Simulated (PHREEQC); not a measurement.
PHREEQC input (ion-association model, phreeqc.dat):

```
SOLUTION 1
  temp 25
  units mol/kgw
  pH 7 charge
  Cl 0.0843
  Zn 0.042
  K 0.0003
  S(6) 0.038
END
```

Output (species under 1e-12 mol/kgw left out):

```
Initial solution 1.

-----------------------------Solution composition------------------------------

	Elements           Molality       Moles

	Cl                8.430e-02   8.430e-02
	K                 3.000e-04   3.000e-04
	S(6)              3.800e-02   3.800e-02
	Zn                4.200e-02   4.200e-02

----------------------------Description of solution----------------------------

                                       pH  =   1.339      Charge balance
                                       pe  =   4.000
    Specific Conductance (µS/cm,  25°C)  = 24996
                        Density (g/cm³)  =   1.00468
                               Volume (L)  =   1.00477
                        Activity of water  =   0.996
                 Ionic strength (mol/kgw)  =   1.655e-01
                       Mass of water (kg)  =   1.000e+00
                 Total alkalinity (eq/kg)  =  -7.600e-02
                       Temperature (°C)  =  25.00
                  Electrical balance (eq)  =   9.990e-14
 Percent error, 100*(Cat-|An|)/(Cat+|An|)  =   0.00
                               Iterations  =  10
                                  Total H  = 1.110884e+02
                                  Total O  = 5.565822e+01

----------------------------Distribution of species----------------------------

                                               Log       Log       Log    mole V
   Species          Molality    Activity  Molality  Activity     Gamma  cm³/mol

   H+              5.692e-02   4.582e-02    -1.245    -1.339    -0.094      0.00
   H2O             5.551e+01   9.964e-01     1.744    -0.002     0.000     18.07
Cl            8.430e-02
   Cl-             8.186e-02   5.973e-02    -1.087    -1.224    -0.137     18.42
   ZnCl+           2.213e-03   1.621e-03    -2.655    -2.790    -0.135    -14.27
   ZnCl2           9.760e-05   1.014e-04    -4.011    -3.994     0.017    102.03
   ZnCl3-          9.276e-06   6.795e-06    -5.033    -5.168    -0.135     16.06
   ZnCl4-2         6.395e-07   2.034e-07    -6.194    -6.692    -0.497    147.11
   ZnOHCl          4.175e-10   4.337e-10    -9.379    -9.363     0.017     (0)
K             3.000e-04
   K+              2.936e-04   2.132e-04    -3.532    -3.671    -0.139      9.31
   KSO4-           6.393e-06   4.844e-06    -5.194    -5.315    -0.121     34.46
S(6)          3.800e-02
   HSO4-           1.908e-02   1.440e-02    -1.719    -1.842    -0.122     40.62
   SO4-2           1.032e-02   3.233e-03    -1.986    -2.490    -0.504     15.93
   ZnSO4           7.356e-03   7.642e-03    -2.133    -2.117     0.017     21.71
   Zn(SO4)2-2      6.186e-04   2.008e-04    -3.209    -3.697    -0.489    -10.49
   KSO4-           6.393e-06   4.844e-06    -5.194    -5.315    -0.121     34.46
Zn            4.200e-02
   Zn+2            3.170e-02   1.008e-02    -1.499    -1.996    -0.497    -24.54
   ZnSO4           7.356e-03   7.642e-03    -2.133    -2.117     0.017     21.71
   ZnCl+           2.213e-03   1.621e-03    -2.655    -2.790    -0.135    -14.27
   Zn(SO4)2-2      6.186e-04   2.008e-04    -3.209    -3.697    -0.489    -10.49
   ZnCl2           9.760e-05   1.014e-04    -4.011    -3.994     0.017    102.03
   ZnCl3-          9.276e-06   6.795e-06    -5.033    -5.168    -0.135     16.06
   ZnCl4-2         6.395e-07   2.034e-07    -6.194    -6.692    -0.497    147.11
   ZnOHCl          4.175e-10   4.337e-10    -9.379    -9.363     0.017     (0)
   ZnOH+           3.185e-10   2.404e-10    -9.497    -9.619    -0.122     (0)

------------------------------Saturation indices-------------------------------

  Phase               SI** log IAP   log K(298 K,   1 atm)

  H2(g)           -10.73    -13.83   -3.10  H2
  H2O(g)           -1.50     -0.00    1.50  H2O
  O2(g)           -61.84    -64.73   -2.89  O2
  Sylvite          -5.79     -4.89    0.90  KCl
  Zn(OH)2(e)      -10.82      0.68   11.50  Zn(OH)2

**For a gas, SI = log10(fugacity). Fugacity = pressure * phi / 1 atm.
  For ideal gases, phi = 1.
```

No solid was allowed to form. Rows of some solids may be left out of the saturation table. The pe isn't typed and stays at its default of 4, so the indices of metals, sulfur and redox gases mean little.
